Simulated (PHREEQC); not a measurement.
A made-up water analysis in mmol/kgw, 15 °C, pH 8.25, pe -0.2:

```
constituent           mmol/kgw
--------------------  --------
Na                       0.903
K                       0.0367
Ca                      0.0904
Mg                       0.197
Cl                       0.416
S(6)                     0.115
Alkalinity (meq/kgw)     0.869
Ba                     0.00533
```

Na is adjusted to close the charge balance.
Valence states are taken as typed.

Computed with PHREEQC (ion-association model, phreeqc.dat).

**Question.** The ionic strength comes out as 0.00190 mol/kgw. What activity coefficients do HCO3-, Ba+2, Ca+2, SO4-2, Na+ get?

**Answer.** HCO3- 0.95, Ba+2 0.83, Ca+2 0.83, SO4-2 0.83, Na+ 0.95.

This is a speciation only: nothing precipitates in the calculation. Saturation is exceeded, for instance for Barite; the values hold only as long as no solid forms. Species that the database lacks are ignored.
